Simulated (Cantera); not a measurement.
Feed: 1 mol SiH₄, 0.11 mol O₃, a varied amount of H₂, equilibrated at 560 Pa.

These are equilibrium values from Cantera (NASA tables, ideal gas, pure condensed phases), not measurements of a reactor. Candidate condensed phases: H₂O, Si, SiO₂; 18 gas species. Mutual solubility and eutectic melting of coexisting phases are not modelled. The tables hold silica as quartz up to 1696 K and as liquid above; real silica turns to tridymite and cristobalite and melts near 1996 K. The numbers say what is thermodynamically allowed, not how fast it happens.

### Question
What condenses at these points (T in K, n(H₂) in mol): (2073, 37); (1673, 17); (1973, 9.8); (2073, 21); (1473, 25); (1173, 14)?

### Answer
```tsv
T (K)	n(H₂) in mol	condensed phases	Si condensed (%)
2073	37	gas only	0.0
1673	17	Si	66.8
1973	9.8	Si	59.4
2073	21	Si	20.4
1473	25	Si	67.0
1173	14	Si + SiO₂	99.9
```
